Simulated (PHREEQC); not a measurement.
Part of a PHREEQC output (ion-association model with the Davies equation for every ion, phreeqc.dat) (species under 1e-09 mol/kgw left out):

```
Initial solution 1.

-----------------------------Solution composition------------------------------

	Elements           Molality       Moles

	Br                2.280e+00   2.280e+00
	C(4)              3.500e-01   3.500e-01
	K                 9.800e-01   9.800e-01
	Na                1.650e+00   1.650e+00

----------------------------Description of solution----------------------------

                                       pH  =   7.811      Charge balance
                                       pe  =   4.000
    Specific Conductance (µS/cm,  10°C)  = 112084
                        Density (g/cm³)  =   1.19281
                               Volume (L)  =   1.07283
                        Activity of water  =   0.913
                 Ionic strength (mol/kgw)  =   2.484e+00
                       Mass of water (kg)  =   1.000e+00
                 Total alkalinity (eq/kg)  =   3.500e-01
                       Total CO2 (mol/kg)  =   3.500e-01
                       Temperature (°C)  =  10.00
                  Electrical balance (eq)  =  -8.077e-12
 Percent error, 100*(Cat-|An|)/(Cat+|An|)  =  -0.00
                               Iterations  =   6
                                  Total H  = 1.113497e+02
                                  Total O  = 5.654984e+01

----------------------------Distribution of species----------------------------

                                               Log       Log       Log    mole V
   Species          Molality    Activity  Molality  Activity     Gamma  cm³/mol

   OH-             1.493e-07   1.740e-07    -6.826    -6.759     0.066     -1.04
   H+              1.325e-08   1.544e-08    -7.878    -7.811     0.066      0.00
   H2O             5.551e+01   9.131e-01     1.744    -0.039     0.000     18.02
Br            2.280e+00
   Br-             2.280e+00   2.657e+00     0.358     0.424     0.066     24.71
C(4)          3.500e-01
   HCO3-           1.974e-01   2.300e-01    -0.705    -0.638     0.066     31.43
   NaHCO3          1.399e-01   2.479e-01    -0.854    -0.606     0.248      1.80
   CO2             6.378e-03   1.130e-02    -2.195    -1.947     0.248     33.66
   NaCO3-          6.117e-03   7.128e-03    -2.213    -2.147     0.066      9.05
   CO3-2           2.627e-04   4.844e-04    -3.581    -3.315     0.266      1.19
   (CO2)2          7.708e-07   1.366e-06    -6.113    -5.865     0.248     67.32
K             9.800e-01
   K+              9.800e-01   1.142e+00    -0.009     0.058     0.066     10.17
Na            1.650e+00
   Na+             1.504e+00   1.753e+00     0.177     0.244     0.066     -0.34
   NaHCO3          1.399e-01   2.479e-01    -0.854    -0.606     0.248      1.80
   NaCO3-          6.117e-03   7.128e-03    -2.213    -2.147     0.066      9.05

------------------------------Saturation indices-------------------------------

  Phase               SI** log IAP   log K(283 K,   1 atm)

  CO2(g)           -0.68     -1.95   -1.27  CO2
  H2(g)           -23.65    -26.70   -3.05  H2
  H2O(g)           -1.95     -0.04    1.91  H2O
  O2(g)           -41.38    -44.15   -2.77  O2

**For a gas, SI = log10(fugacity). Fugacity = pressure * phi / 1 atm.
  For ideal gases, phi = 1.
```

Question: What share of the C does its main species hold, and what mean charge does dissolved C carry?

Answer: HCO3- holds 56 % of the C; over all its species the charge per C is -0.58.

No solid was allowed to form. Ionic strength above about 0.7 mol/kgw puts this run outside the model's range. At this temperature some constants are extrapolated from 25 °C, and those without enthalpy data are left unchanged. Rows of some solids may be left out of the saturation table. The pe isn't typed and stays at its default of 4, so the indices of metals, sulfur and redox gases mean little. Solids whose constants lack an enthalpy keep their 25 °C log K in the table.
